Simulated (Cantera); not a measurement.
A Cantera script and what it prints.

```python
import numpy as np
import cantera as ct

gas_names = """
    C CCL CCL2 CCL3 CCL4 C2 C2CL2 C2CL4 C2CL6 C3 C4 C5 CL CL2
""".split()
cond_names = """
    C(gr)
""".split()


# ... load() reads the species with a 1 bar reference pressure and builds the phases ...
atoms = {
    'CCl4': {'C': 1, 'CL': 4},
}
top_T = {'C(gr)': 4500}  # K; cautious upper limits of use, not melting points


# ... equilibrate(T, P, feed) seeds the gas with the atoms and calls Mixture.equilibrate('TP', solver="vcs", rtol=1e-11, max_steps=5000) ...
results = []
feed = {'CCl4': 1}  # mol
P = 18000  # Pa
for T in [1650, 1850, 2050, 2250, 2450, 2650, 2850, 3050]:
    mix = equilibrate(T, P, feed)
    results.append((T, P, feed, dict(zip(mix.species_names, mix.species_moles))))

top = {s: max(r[3][s] / sum(r[3][g] for g in gas_names) for r in results) for s in gas_names}
cols = sorted((s for s in top if top[s] > 0.0001), key=lambda s: -top[s])[:7]
seen = [c for c in cond_names if any(r[3].get(c, 0) > 1e-12 for r in results)]
print("log10 of partial pressures in bar; condensed amounts in mol")
print(f"{'T/K':>10s}" + "".join(f"{s[:9]:>10s}" for s in cols + seen))
for T, P, feed, n in results:
    ng = sum(n[g] for g in gas_names)
    print(f"{T:10.4g}" + "".join(f"{np.log10(max(n[s] / ng * P / 1e5, 1e-99)):10.3f}" for s in cols)
          + "".join(f"{n.get(c, 0):10.4g}" for c in seen))
```

Output:

```
log10 of partial pressures in bar; condensed amounts in mol
       T/K        CL       CL2        C3         C        C2     C2CL2     C(gr)
      1650    -1.281    -0.894   -15.117   -14.491   -16.207    -5.255    0.9998
      1850    -0.970    -1.138   -12.296   -12.035   -13.377    -4.771    0.9994
      2050    -0.821    -1.539   -10.036   -10.060   -11.105    -4.588     0.999
      2250    -0.769    -2.013    -8.187    -8.439    -9.242    -4.583    0.9988
      2450    -0.753    -2.466    -6.649    -7.083    -7.688    -4.637    0.9989
      2650    -0.748    -2.868    -5.349    -5.934    -6.372    -4.702    0.9987
      2850    -0.746    -3.219    -4.238    -4.948    -5.244    -4.766    0.9946
      3050    -0.747    -3.529    -3.278    -4.092    -4.267    -4.828    0.9581
```

Equilibrium computed with Cantera from the NASA thermochemical tables; the gas is ideal and each condensed phase is pure. The tables' values for CCl are old estimates; treat these amounts as uncertain.
